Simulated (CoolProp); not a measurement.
The fluid at 298.15 K and 0.364 MPa is throttled through a valve to 0.0993 MPa with no heat exchange. The same conditions are run with several fluids, on thermodynamics alone (safety and materials aside).

Model: reference Helmholtz-energy equation of state of each fluid (R410A: Lemmon 2003; R1234yf: Lemmon 2022; fluoroethane (R161): Wu 2012; hydrogen chloride: Thol 2018; CF4 (R14): Platzer 1990), in CoolProp. The equations of Platzer and Polt are older, rougher fits. Blends and air are pseudo-pure fits.

Task: Rank R410A, R1234yf, fluoroethane (R161), hydrogen chloride, CF4 (R14) by temperature change (K), highest first.

Result: CF4 (R14) (-1.5), hydrogen chloride (-4.2), R1234yf (-5.2), R410A (-5.5), fluoroethane (R161) (-6.0)

```
fluid                final density (kg/m³)
-------------------  ---------------------
R410A                                 3.00
R1234yf                               4.76
fluoroethane (R161)                   2.00
hydrogen chloride                     1.49
CF4 (R14)                             3.56
```
